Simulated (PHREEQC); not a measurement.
Part of a PHREEQC output (ion-association model, phreeqc.dat) (species under 1e-09 mol/kgw left out):

```
Initial solution 1.

-----------------------------Solution composition------------------------------

	Elements           Molality       Moles

	Cl                7.600e-02   7.600e-02
	N(-3)             6.300e-02   6.300e-02
	Na                6.100e-02   6.100e-02
	S(6)              2.400e-02   2.400e-02

----------------------------Description of solution----------------------------

                                       pH  =   5.536      Charge balance
                                       pe  =   4.000
    Specific Conductance (µS/cm,  20°C)  = 11249
                        Density (g/cm³)  =   1.00290
                               Volume (L)  =   1.00462
                        Activity of water  =   0.996
                 Ionic strength (mol/kgw)  =   1.359e-01
                       Mass of water (kg)  =   1.000e+00
                 Total alkalinity (eq/kg)  =   5.044e-18
                       Temperature (°C)  =  20.00
                  Electrical balance (eq)  =  -6.245e-17
 Percent error, 100*(Cat-|An|)/(Cat+|An|)  =  -0.00
                               Iterations  =   6
                                  Total H  = 1.112644e+02
                                  Total O  = 5.560222e+01

----------------------------Distribution of species----------------------------

                                               Log       Log       Log    mole V
   Species          Molality    Activity  Molality  Activity     Gamma  cm³/mol

   H+              3.576e-06   2.911e-06    -5.447    -5.536    -0.089      0.00
   OH-             3.168e-09   2.343e-09    -8.499    -8.630    -0.131     -3.88
   H2O             5.551e+01   9.963e-01     1.744    -0.002     0.000     18.05
Cl            7.600e-02
   Cl-             7.600e-02   5.669e-02    -1.119    -1.246    -0.127     18.21
N(-3)         6.300e-02
   NH4+            5.868e-02   4.220e-02    -1.231    -1.375    -0.143     18.03
   NH4SO4-         4.310e-03   3.303e-03    -2.366    -2.481    -0.116     36.73
   NH3             5.589e-06   5.767e-06    -5.253    -5.239     0.014     24.19
Na            6.100e-02
   Na+             5.926e-02   4.560e-02    -1.227    -1.341    -0.114     -1.30
   NaSO4-          1.743e-03   1.344e-03    -2.759    -2.871    -0.113     16.88
S(6)          2.400e-02
   SO4-2           1.794e-02   6.075e-03    -1.746    -2.216    -0.470     15.01
   NH4SO4-         4.310e-03   3.303e-03    -2.366    -2.481    -0.116     36.73
   NaSO4-          1.743e-03   1.344e-03    -2.759    -2.871    -0.113     16.88
   HSO4-           2.017e-06   1.545e-06    -5.695    -5.811    -0.116     40.20

------------------------------Saturation indices-------------------------------

  Phase               SI** log IAP   log K(293 K,   1 atm)

  H2(g)           -19.11    -22.20   -3.09  H2
  H2O(g)           -1.64     -0.00    1.63  H2O
  Halite           -4.15     -2.59    1.57  NaCl
  NH3(g)           -7.14     -5.24    1.90  NH3
  O2(g)           -46.77    -49.62   -2.85  O2

**For a gas, SI = log10(fugacity). Fugacity = pressure * phi / 1 atm.
  For ideal gases, phi = 1.
```

Task: What share of the Na does its main species hold, and what mean charge does dissolved Na carry?

Result: Na+ holds 97 % of the Na; over all its species the charge per Na is 0.94.

No solid was allowed to form. Rows of some solids may be left out of the saturation table. The pe isn't typed and stays at its default of 4, so the indices of metals, sulfur and redox gases mean little.
